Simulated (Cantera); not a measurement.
Standard-state values (1 bar) from the NASA 1993 polynomials, evaluated with Cantera. Values are per mole of reaction as written; species without (g) are pure solids or liquids, kept so even where they would boil at 1 bar.

4 CsOH = 2 H₂O(g) + O₂(g) + 4 Cs(g), with ΔH° = 1489.1 kJ and ΔS° = 889.7 J/K at 300 K.

Problem. How far is the shortcut ΔG° ≈ ΔH°(300 K) − T·ΔS°(300 K) from the full temperature-dependent value at 673, 773, 873, 973, 1073, 1173, 1273, 1373, 1473, 1573 K?

Solution. 
```csv
T (K),shortcut (kJ),full (kJ),difference (kJ),difference in log10 K,condensed phases
673,890.3,925.3,-34.9,2.71,CsOH(l)
773,801.4,856.7,-55.4,3.74,CsOH(l)
873,712.4,789.9,-77.5,4.64,CsOH(l)
973,623.4,724.6,-101.1,5.43,CsOH(l)
1073,534.5,660.5,-126.1,6.14,CsOH(l)
1173,445.5,597.7,-152.2,6.78,CsOH(l)
1273,356.5,535.8,-179.3,7.36,CsOH(l)
1373,267.6,474.9,-207.4,7.89,CsOH(l)
1473,178.6,414.9,-236.3,8.38,CsOH(l)
1573,89.6,355.6,-266.0,8.83,CsOH(l)
```
The shortcut ignores heat capacities and the phase changes listed.
